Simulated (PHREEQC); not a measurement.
Predominance of Fe at 10 °C: total Fe 2e-05 mol/kgw, in an inert sodium salt; pH is set by adding NaOH or an inert acid, and the ionic strength runs from 0.010 to 0.029 mol/kgw over the map. No CO2 enters from the air. The second axis is log10 of total F in mol/kgw; Fe is present as Fe(3), under 0.21 atm of O2. The run lets Goethite precipitate or redissolve, and no other solid.  Each point names the form that holds most of the Fe.

All values are PHREEQC results (ion-association model, wateq4f.dat), not measurements.

```
log total F | pH from 2 to 12 in steps of 0.83
  -2.6 | 2 4 1 1 1 1 1 1 1 1 1 1 1
 -2.93 | 2 2 1 1 1 1 1 1 1 1 1 1 1
 -3.27 | 3 1 1 1 1 1 1 1 1 1 1 1 1
  -3.6 | 3 1 1 1 1 1 1 1 1 1 1 1 1
 -3.93 | 1 1 1 1 1 1 1 1 1 1 1 1 1
 -4.27 | 1 1 1 1 1 1 1 1 1 1 1 1 1
  -4.6 | 1 1 1 1 1 1 1 1 1 1 1 1 1
 -4.93 | 1 1 1 1 1 1 1 1 1 1 1 1 1
 -5.27 | 1 1 1 1 1 1 1 1 1 1 1 1 1
  -5.6 | 1 1 1 1 1 1 1 1 1 1 1 1 1
 -5.93 | 1 1 1 1 1 1 1 1 1 1 1 1 1
 -6.27 | 1 1 1 1 1 1 1 1 1 1 1 1 1
  -6.6 | 1 1 1 1 1 1 1 1 1 1 1 1 1
```

Key: 1 = Goethite (solid), 2 = FeF2+, 3 = FeF+2, 4 = FeF3 (aq).

Phases and species missing from the database can't appear, and slow reactions may keep a real system off this map. At this temperature some constants are extrapolated from 25 °C, and those without enthalpy data are left unchanged. Fluoro complexes past AlF4- and FeF3 are missing from the database.
